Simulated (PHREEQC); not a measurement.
Model water analysis in mg/kgw, 60 °C, pH 6.35: Na 7230; K 3370; Ca 916; Mg 448; Cl 14600; S(6) as SO4 4500; Alkalinity as HCO3 400; Br 81.5.

Valence states are taken as typed.

The numbers come from PHREEQC with the Pitzer model, pitzer.dat.

Task: Give the saturation index SI = log(IAP/K) of Magnesite (MgCO3), Mirabilite (Na2SO4:10H2O), before anything precipitates. Which could form?

Result: Magnesite -0.69; Mirabilite -3.63. All of them are undersaturated. (pH 6.35.)

At this temperature some constants are extrapolated from 25 °C, and those without enthalpy data are left unchanged.

A positive SI says that a solid can form, not how fast.
